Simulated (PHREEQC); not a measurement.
PHREEQC input (ion-association model, phreeqc.dat):

```
SOLUTION 1
  temp 25
  units mg/kgw
  pH 3.3
  pe 10.2
  Na 35.3
  K 54.5
  Ca 53.4
  Mg 0.297
  Cl 17.9
  S(6) 303 as SO4
  Li 0.303
  Fe(3) 3.22
  Cu(2) 0.0737
END
```

Output (species under 1e-10 mol/kgw left out):

```
Initial solution 1.

-----------------------------Solution composition------------------------------

	Elements           Molality       Moles

	Ca                1.332e-03   1.332e-03
	Cl                5.049e-04   5.049e-04
	Cu(2)             1.160e-06   1.160e-06
	Fe(3)             5.766e-05   5.766e-05
	K                 1.394e-03   1.394e-03
	Li                4.367e-05   4.367e-05
	Mg                1.222e-05   1.222e-05
	Na                1.535e-03   1.535e-03
	S(6)              3.154e-03   3.154e-03

----------------------------Description of solution----------------------------

                                       pH  =   3.300
                                       pe  =  10.200
    Specific Conductance (µS/cm,  25°C)  = 885
                        Density (g/cm³)  =   0.99746
                               Volume (L)  =   1.00301
                        Activity of water  =   1.000
                 Ionic strength (mol/kgw)  =   9.843e-03
                       Mass of water (kg)  =   1.000e+00
                 Total alkalinity (eq/kg)  =  -7.236e-04
                       Temperature (°C)  =  25.00
                  Electrical balance (eq)  =  -3.675e-04
 Percent error, 100*(Cat-|An|)/(Cat+|An|)  =  -3.08
                               Iterations  =   4
                                  Total H  = 1.110131e+02
                                  Total O  = 5.551887e+01

----------------------------Distribution of species----------------------------

                                               Log       Log       Log    mole V
   Species          Molality    Activity  Molality  Activity     Gamma  cm³/mol

   H+              5.484e-04   5.012e-04    -3.261    -3.300    -0.039      0.00
   H2O             5.551e+01   9.999e-01     1.744    -0.000     0.000     18.07
Ca            1.332e-03
   Ca+2            1.092e-03   7.339e-04    -2.962    -3.134    -0.172    -17.93
   CaSO4           2.399e-04   2.404e-04    -3.620    -3.619     0.001      7.50
   CaHSO4+         8.776e-07   7.921e-07    -6.057    -6.101    -0.045     (0)
Cl            5.049e-04
   Cl-             5.049e-04   4.551e-04    -3.297    -3.342    -0.045     18.14
   FeCl+2          2.182e-08   1.461e-08    -7.661    -7.835    -0.174     (0)
   CuCl+           8.497e-10   7.665e-10    -9.071    -9.115    -0.045      0.70
Cu(2)         1.160e-06
   Cu+2            9.241e-07   6.258e-07    -6.034    -6.204    -0.169    -26.41
   CuSO4           2.349e-07   2.354e-07    -6.629    -6.628     0.001     13.09
   CuCl+           8.497e-10   7.665e-10    -9.071    -9.115    -0.045      0.70
Fe(3)         5.766e-05
   FeSO4+          2.375e-05   2.148e-05    -4.624    -4.668    -0.044     (0)
   FeOH+2          2.045e-05   1.370e-05    -4.689    -4.863    -0.174     (0)
   Fe(OH)2+        9.991e-06   9.048e-06    -5.000    -5.043    -0.043     (0)
   Fe+3            2.392e-06   1.063e-06    -5.621    -5.973    -0.352     (0)
   Fe(SO4)2-       9.594e-07   8.659e-07    -6.018    -6.063    -0.045     (0)
   FeHSO4+2        4.345e-08   2.883e-08    -7.362    -7.540    -0.178     (0)
   Fe2(OH)2+4      2.604e-08   5.050e-09    -7.584    -8.297    -0.712     (0)
   FeCl+2          2.182e-08   1.461e-08    -7.661    -7.835    -0.174     (0)
   Fe(OH)3         2.320e-09   2.325e-09    -8.634    -8.633     0.001     (0)
   Fe3(OH)4+5      1.239e-10   9.546e-12    -9.907   -11.020    -1.113     (0)
K             1.394e-03
   K+              1.376e-03   1.240e-03    -2.861    -2.907    -0.045      9.07
   KSO4-           1.772e-05   1.605e-05    -4.751    -4.795    -0.043     34.17
Li            4.367e-05
   Li+             4.332e-05   3.929e-05    -4.363    -4.406    -0.042     -1.35
   LiSO4-          3.493e-07   3.160e-07    -6.457    -6.500    -0.044     (0)
Mg            1.222e-05
   Mg+2            9.458e-06   6.400e-06    -5.024    -5.194    -0.170    -21.62
   MgSO4           2.758e-06   2.764e-06    -5.559    -5.558     0.001      5.84
Na            1.535e-03
   Na+             1.521e-03   1.375e-03    -2.818    -2.862    -0.044     -1.38
   NaSO4-          1.402e-05   1.270e-05    -4.853    -4.896    -0.043     14.32
S(6)          3.154e-03
   SO4-2           2.753e-03   1.842e-03    -2.560    -2.735    -0.174     14.77
   CaSO4           2.399e-04   2.404e-04    -3.620    -3.619     0.001      7.50
   HSO4-           9.947e-05   8.978e-05    -4.002    -4.047    -0.045     40.34
   FeSO4+          2.375e-05   2.148e-05    -4.624    -4.668    -0.044     (0)
   KSO4-           1.772e-05   1.605e-05    -4.751    -4.795    -0.043     34.17
   NaSO4-          1.402e-05   1.270e-05    -4.853    -4.896    -0.043     14.32
   MgSO4           2.758e-06   2.764e-06    -5.559    -5.558     0.001      5.84
   Fe(SO4)2-       9.594e-07   8.659e-07    -6.018    -6.063    -0.045     (0)
   CaHSO4+         8.776e-07   7.921e-07    -6.057    -6.101    -0.045     (0)
   LiSO4-          3.493e-07   3.160e-07    -6.457    -6.500    -0.044     (0)
   CuSO4           2.349e-07   2.354e-07    -6.629    -6.628     0.001     13.09
   FeHSO4+2        4.345e-08   2.883e-08    -7.362    -7.540    -0.178     (0)

------------------------------Saturation indices-------------------------------

  Phase               SI** log IAP   log K(298 K,   1 atm)

  Fe(OH)3(a)       -0.96      3.93    4.89  Fe(OH)3
  Goethite          4.93      3.93   -1.00  FeOOH
  Gypsum           -1.29     -5.87   -4.58  CaSO4:2H2O
  H2(g)           -27.05    -30.15   -3.10  H2
  H2O(g)           -1.50     -0.00    1.50  H2O
  Halite           -7.77     -6.20    1.57  NaCl
  Hematite         11.86      7.85   -4.01  Fe2O3
  Jarosite-K        2.71     -6.50   -9.21  KFe3(SO4)2(OH)6
  O2(g)           -29.19    -32.08   -2.89  O2
  Sylvite          -7.15     -6.25    0.90  KCl

**For a gas, SI = log10(fugacity). Fugacity = pressure * phi / 1 atm.
  For ideal gases, phi = 1.
```

No solid was allowed to form. The solution is supersaturated, for example in Jarosite-K, Hematite (slow to form), so a real one may precipitate; this is no full list. Rows of some solids may be left out of the saturation table.
